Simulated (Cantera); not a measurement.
Input: 1 mol SiO2, 0.27 mol H2.

Equilibrium computed with Cantera from the NASA thermochemical tables; the gas is ideal and each condensed phase is pure. Candidate condensed phases: H2O, Si, SiO2; 18 gas species. The tables hold silica as quartz up to 1696 K and as liquid above; real silica turns to tridymite and cristobalite and melts near 1996 K. The numbers say what is thermodynamically allowed, not how fast it happens.

Stable condensed phases, one row left out:

```
T in °C \ P in Pa
               1     4.6      22     100     460    2200   10000   46000  220000 1000000
   2627        A       A       A       A       A       A       A       B       B       B
   2527        A       A       A       A       A       A       A       B       B       B
   2427        A       A       A       A       A       A       B       B       B       B
   2327        A       A       A       A       A       A       B       B       B       B
   2127        A       A       A       A       B       B       B       B       B       B
   2027        A       A       A       A       B       B       B       B       B       B
   1927        A       A       A       B       B       B       B       B       B       B
   1827        A       A       B       B       B       B       B       B       B       B
   1727        A       B       B       B       B       B       B       B       B       B
   1627        B       B       B       B       B       B       B       B       B       B
   1527        B       B       B       B       B       B       B       B       B       B
   1427        B       B       B       B       B       B       B       B       B       B
   1327        B       B       B       B       B       B       B       B       B       B
```

A: gas only; B: SiO2.

**Question.** Give the row for 2227 °C.

**Answer.** 1: gas only; 4.6: gas only; 22: gas only; 100: gas only; 460: gas only; 2200: SiO2; 10000: SiO2; 46000: SiO2; 220000: SiO2; 1000000: SiO2.
